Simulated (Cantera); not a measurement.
# Gas-phase reforming

An isothermal, constant-pressure homogeneous reactor starts with 57.0 % CH₄, 37.0 % CO₂, 5.59 % H₂, 0.365 % N₂, at 2150 K and 100.0 Torr.

Detailed kinetics in Cantera: GRI-Mech 3.0 (53 species, 325 reactions).

```tsv
t (s)	x CH₄	x CO₂	x H₂	x HO₂	x CH₂CO
7.00e-5	0.447	0.347	0.132	2.91e-11	1.01e-6
0.000195	0.198	0.262	0.349	7.22e-11	3.86e-5
0.000545	0.0654	0.161	0.434	1.25e-10	0.000121
0.00152	0.0160	0.0561	0.410	1.45e-10	0.000207
0.00424	0.00791	0.0172	0.431	8.98e-11	0.000152
0.0118	0.00525	0.00881	0.493	2.34e-11	5.45e-5
0.0330	0.00238	0.00230	0.541	1.74e-12	1.03e-5
0.0921	0.000508	9.44e-5	0.557	<1e-12	5.69e-7
0.257	8.75e-5	5.51e-8	0.558	<1e-12	4.23e-8
0.717	8.32e-5	3.73e-8	0.558	<1e-12	4.02e-8
2.00	8.32e-5	3.73e-8	0.558	<1e-12	4.02e-8
```
x: mole fraction; the columns are a selection and need not sum to one.

Equilibrium at this temperature and pressure: CH₄ 8.22e-5, CO₂ 3.71e-8, H₂ 0.558, HO₂ <1e-12, CH₂CO 3.97e-8 (gas phase only).
